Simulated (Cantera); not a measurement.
Cantera with NASA thermochemical tables; ideal gases at 1 bar, condensed phases pure. Values are per mole of reaction as written; species without (g) are pure solids or liquids, kept so even where they would boil at 1 bar.

Mg(OH)2 = H2O2(g) + Mg, with ΔH° = 788.4 kJ and ΔS° = 203.8 J/K at 300 K.

Task: How far is the shortcut ΔG° ≈ ΔH°(300 K) − T·ΔS°(300 K) from the full temperature-dependent value at 498, 573, 648, 723, 798 K?

Result: 
```tsv
T (K)	shortcut (kJ)	full (kJ)	difference (kJ)	difference in log10 K
498	686.9	687.7	-0.9	0.09
573	671.6	673.2	-1.6	0.15
648	656.3	659.0	-2.7	0.21
723	641.0	644.9	-3.9	0.28
798	625.8	631.0	-5.2	0.34
```
The shortcut ignores the heat-capacity change of the reaction.
